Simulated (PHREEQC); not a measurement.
PHREEQC input (ion-association model, phreeqc.dat):

```
SOLUTION 1
  temp 50
  pressure 100
  units mol/kgw
  pH 7 charge
  Cl 0.8068
  Ca 0.26
  Ba 0.14
  Mg 0.0034
END
```

Output (species under 1e-10 mol/kgw left out):

```
Initial solution 1.

-----------------------------Solution composition------------------------------

	Elements           Molality       Moles

	Ba                1.400e-01   1.400e-01
	Ca                2.600e-01   2.600e-01
	Cl                8.068e-01   8.068e-01
	Mg                3.400e-03   3.400e-03

----------------------------Description of solution----------------------------

                                       pH  =   6.467      Charge balance
                                       pe  =   4.000
    Specific Conductance (µS/cm,  50°C)  = 87659
                        Density (g/cm³)  =   1.03951
                               Volume (L)  =   1.01811
                        Activity of water  =   0.979
                 Ionic strength (mol/kgw)  =   1.210e+00
                       Mass of water (kg)  =   1.000e+00
                 Total alkalinity (eq/kg)  =   1.696e-12
                       Temperature (°C)  =  50.00
                           Pressure (atm)  = 100.00
                  Electrical balance (eq)  =   4.934e-11
 Percent error, 100*(Cat-|An|)/(Cat+|An|)  =   0.00
                               Iterations  =   3
                                  Total H  = 1.110124e+02
                                  Total O  = 5.550622e+01

----------------------------Distribution of species----------------------------

                                               Log       Log       Log    mole V
   Species          Molality    Activity  Molality  Activity     Gamma  cm³/mol

   H+              4.674e-07   3.415e-07    -6.330    -6.467    -0.136      0.00
   OH-             3.048e-07   1.688e-07    -6.516    -6.773    -0.257     -1.35
   H2O             5.551e+01   9.794e-01     1.744    -0.009     0.000     18.16
Ba            1.400e-01
   Ba+2            1.400e-01   2.407e-02    -0.854    -1.619    -0.765     -8.57
   BaOH+           3.902e-09   2.424e-09    -8.409    -8.615    -0.207     (0)
Ca            2.600e-01
   Ca+2            2.600e-01   6.133e-02    -0.585    -1.212    -0.627    -15.35
   CaOH+           3.591e-08   2.950e-08    -7.445    -7.530    -0.085     (0)
Cl            8.068e-01
   Cl-             8.068e-01   4.743e-01    -0.093    -0.324    -0.231     19.36
Mg            3.400e-03
   Mg+2            3.400e-03   9.925e-04    -2.469    -3.003    -0.535    -19.98
   MgOH+           1.228e-07   8.240e-08    -6.911    -7.084    -0.173     (0)

------------------------------Saturation indices-------------------------------

  Phase               SI** log IAP   log K(323 K, 100 atm)

  H2(g)           -21.05    -24.23   -3.18  H2
  H2O(g)           -0.90     -0.01    0.89  H2O
  O2(g)           -33.50    -36.58   -3.08  O2

**For a gas, SI = log10(fugacity). Fugacity = pressure * phi / 1 atm.
  For ideal gases, phi = 1.
```

No solid was allowed to form. The ionic strength is past about 0.7 mol/kgw, beyond the range of this activity model, so the values are rough. Under pressure, the constants of complexes without a molar volume in the database are unreliable. At this temperature some constants are extrapolated from 25 °C, and those without enthalpy data are left unchanged. Rows of some solids may be left out of the saturation table. The pe isn't typed and stays at its default of 4, so the indices of metals, sulfur and redox gases mean little. Solids whose constants lack an enthalpy keep their 25 °C log K in the table. Solids without a molar volume get a wrong pressure term in the table.
